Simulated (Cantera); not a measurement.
A freely propagating, adiabatic, planar premixed flame of CH₃OH : O₂ : N₂ = 1 : 1.9 : 7.14 (molar parts), unburnt at 373 K and 3980 Torr; mixture-averaged transport, grid criteria slope 0.08 and curve 0.16, no radiation.

Cantera simulation using GRI-Mech 3.0 (53 species, 325 reactions); the numbers are that mechanism's predictions, not measurements. GRI-Mech 3.0 was tuned for natural gas; its chemistry of methanol as a main component is partial and can be far from experiment. Burning velocities carry a grid error of a few per cent, more on coarse grids.

**Question.** Predict: laminar burning velocity; thermal thickness; peak x(CO); peak x(CH₂CO); peak x(H₂O₂); peak x(C₂H₆).

**Answer.** 
```
Item                          Value
------------------------  ---------
laminar burning velocity  21.6 cm/s
thermal thickness          0.138 mm
peak x(CO)                   0.0358
peak x(CH₂CO)               4.36e-7
peak x(H₂O₂)               0.000664
peak x(C₂H₆)                1.98e-8
```
